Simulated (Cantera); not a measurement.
FeS2 + H2 + N2 (hydrogen reduction and annealing atmospheres)

Feed: 1 mol FeS2, 10 mol H2, a varied amount of N2, held at 2300 Pa.

These are equilibrium values from Cantera (NASA tables, ideal gas, pure condensed phases), not measurements of a reactor. Candidate condensed phases: Fe, FeS, FeS2, S; 16 gas species. Metal and sulfide melt together well below either melting point, which pure phases cannot show. Mutual solubility and eutectic melting of coexisting phases are not modelled. FeS: taken at fixed stoichiometry. Kinetics and transport are ignored.

Problem. Map the stable condensed phases over T = 1348, 1423, 1498, 1573, 1648, 1723, 1798, 1873, 1948, 2023 K and n(N2) in mol = 11, 13, 15, 18, 21, 24, 29, 34, 40, 47, 55.

Solution. 
```
T in K \ n(N2) in mol
         11 13 15 18 21 24 29 34 40 47 55
   2023   A  A  A  A  A  A  A  A  B  B  B
   1948   A  A  A  A  A  A  A  A  A  A  A
   1873   A  A  A  A  A  A  A  A  A  A  A
   1798   C  C  C  C  C  C  C  A  A  A  A
   1723   D  D  D  D  D  D  D  C  C  C  C
   1648   D  D  D  D  D  D  D  D  D  D  D
   1573   D  D  D  D  D  D  D  D  D  D  D
   1498   D  D  D  D  D  D  D  D  D  D  D
   1423   D  D  D  D  D  D  D  D  D  D  D
   1348   D  D  D  D  D  D  D  D  D  D  D
```
A: Fe; B: gas only; C: Fe + FeS; D: FeS.
